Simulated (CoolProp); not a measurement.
A single-stage vapour-compression cycle with 1-butene: evaporating at 320.15 K (dew point), condensing at 359.15 K (bubble point), superheat 5 K, subcooling 2 K, compressor efficiency 0.65, no pressure losses. Each further row changes one setting.

Computed with CoolProp (reference Helmholtz-energy equation of state, Lemmon 2005). It is a short technical equation, of lower accuracy than the large ones.

```json
[
 {"case": "as stated", "cooling COP": "4.29", "pressure ratio": "2.46", "discharge temperature (K)": "370.0", "refrigerating effect (kJ/kg)": "248", "volumetric capacity (kJ/m³)": "3240"},
 {"case": "evaporating temperature 325.15 K", "cooling COP": "5.12", "pressure ratio": "2.16", "discharge temperature (K)": "369.0", "refrigerating effect (kJ/kg)": "254", "volumetric capacity (kJ/m³)": "3760"},
 {"case": "condensing temperature 354.15 K", "cooling COP": "5.10", "pressure ratio": "2.21", "discharge temperature (K)": "364.6", "refrigerating effect (kJ/kg)": "262", "volumetric capacity (kJ/m³)": "3420"},
 {"case": "subcooling 7 K", "cooling COP": "4.53", "pressure ratio": "2.46", "discharge temperature (K)": "370.0", "refrigerating effect (kJ/kg)": "262", "volumetric capacity (kJ/m³)": "3420"},
 {"case": "superheat 15 K", "cooling COP": "4.38", "pressure ratio": "2.46", "discharge temperature (K)": "379.8", "refrigerating effect (kJ/kg)": "267", "volumetric capacity (kJ/m³)": "3320"},
 {"case": "compressor efficiency 0.55", "cooling COP": "3.63", "pressure ratio": "2.46", "discharge temperature (K)": "374.8", "refrigerating effect (kJ/kg)": "248", "volumetric capacity (kJ/m³)": "3240"}
]
```
